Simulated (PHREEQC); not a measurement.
TMAH is added in steps, without added water, to 1 kg of water holding 0.22 mol KH2PO4, 0.037 mol K2HPO4 and 0.00051 mol H4SiO4, at 20 °C. Oxygen is held at 0.21 atm. The system is closed to CO2. No solid was allowed to form.

Base run: PHREEQC, ion-association model, wateq4f.dat. Each further column changes one thing. The table gives PO4-3 (mol/kgw).

```json
[
 {"TMAH added (mol)": "0", "base": "6.39e-8", "diluted 10-fold with water": "5.48e-9", "H4SiO4 replaced by K2SiO3 at the same molality": "…", "temperature from 20 to 65 °C": "1.24e-7", "solids may form": "6.39e-8"},
 {"TMAH added (mol)": "0.05875", "base": "6.30e-7", "diluted 10-fold with water": "0.0193", "H4SiO4 replaced by K2SiO3 at the same molality": "…", "temperature from 20 to 65 °C": "1.22e-6", "solids may form": "6.30e-7"},
 {"TMAH added (mol)": "0.1469", "base": "5.56e-6", "diluted 10-fold with water": "0.0245", "H4SiO4 replaced by K2SiO3 at the same molality": "5.70e-6", "temperature from 20 to 65 °C": "…", "solids may form": "5.56e-6"},
 {"TMAH added (mol)": "0.2056", "base": "5.10e-5", "diluted 10-fold with water": "…", "H4SiO4 replaced by K2SiO3 at the same molality": "…", "temperature from 20 to 65 °C": "9.86e-5", "solids may form": "5.10e-5"},
 {"TMAH added (mol)": "0.2644", "base": "0.0430", "diluted 10-fold with water": "0.0252", "H4SiO4 replaced by K2SiO3 at the same molality": "0.0440", "temperature from 20 to 65 °C": "0.0392", "solids may form": "0.0430"},
 {"TMAH added (mol)": "0.3231", "base": "0.0999", "diluted 10-fold with water": "0.0253", "H4SiO4 replaced by K2SiO3 at the same molality": "0.101", "temperature from 20 to 65 °C": "0.0895", "solids may form": "0.0999"},
 {"TMAH added (mol)": "0.4113", "base": "0.182", "diluted 10-fold with water": "…", "H4SiO4 replaced by K2SiO3 at the same molality": "0.183", "temperature from 20 to 65 °C": "0.156", "solids may form": "0.182"},
 {"TMAH added (mol)": "0.47", "base": "0.225", "diluted 10-fold with water": "0.0255", "H4SiO4 replaced by K2SiO3 at the same molality": "0.225", "temperature from 20 to 65 °C": "0.188", "solids may form": "0.225"}
]
```

Complete the blanks.


- 0, H4SiO4 replaced by K2SiO3 at the same molality: 6.79e-8
- 0.05875, H4SiO4 replaced by K2SiO3 at the same molality: 6.48e-7
- 0.1469, temperature from 20 to 65 °C: 1.08e-5
- 0.2056, diluted 10-fold with water: 0.0250
- 0.2056, H4SiO4 replaced by K2SiO3 at the same molality: 5.54e-5
- 0.4113, diluted 10-fold with water: 0.0254

The ionic strength passes 0.7 mol/kgw, the rough limit of the ion-association models, in part of: base; H4SiO4 replaced by K2SiO3 at the same molality; temperature from 20 to 65 °C; solids may form. (CH3)4N+ isn't in the database: it is added as a free cation with an ion size of 4 Å. H3PO4, which wateq4f.dat lacks, is added to it with the constant of phreeqc.dat. At this temperature some constants are extrapolated from 25 °C, and those without enthalpy data are left unchanged. Solids allowed in the column 'solids may form': SiO2(a).
